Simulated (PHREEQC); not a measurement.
Make-up at 25 °C: 0.019 mol/kgw MgSO4. It is in equilibrium with CO2 at log p = -3.4 (atm). Otherwise closed; pH follows from the charge balance.

Equilibrium calculation in PHREEQC: ion-association model, wateq4f.dat.

Each row changes one thing in this solution. This is a speciation only: nothing precipitates in the calculation.

```csv
case,pH,ionic strength (mol/kgw),SO4-2 (mol/kgw),HCO3- (mol/kgw),HSO4- (mol/kgw)
as made,5.68,0.0467,0.0117,3.50e-6,1.34e-6
0.035 mol/kgw Sr(NO3)2 added,5.61,0.142,0.00918,3.22e-6,9.57e-7
MgSO4 from 0.019 to 0.0209 mol/kgw,5.69,0.0506,0.0127,3.54e-6,1.42e-6
MgSO4 replaced by Fe2(SO4)3 at the same molality,2.69,0.0732,0.0181,3.70e-9,0.00184
MgSO4 from 0.019 to 0.095 mol/kgw,5.75,0.182,0.0455,4.51e-6,3.23e-6
MgSO4 replaced by Cs2SO4 at the same molality,5.74,0.0570,0.0190,4.00e-6,1.85e-6
0.00029 mol/kgw Ca(OH)2 added,7.86,0.0473,0.0116,0.000519,8.98e-9
```

Some of these states are supersaturated (in Celestite, Hematite (slow to form), Goethite (slow to form), for instance).
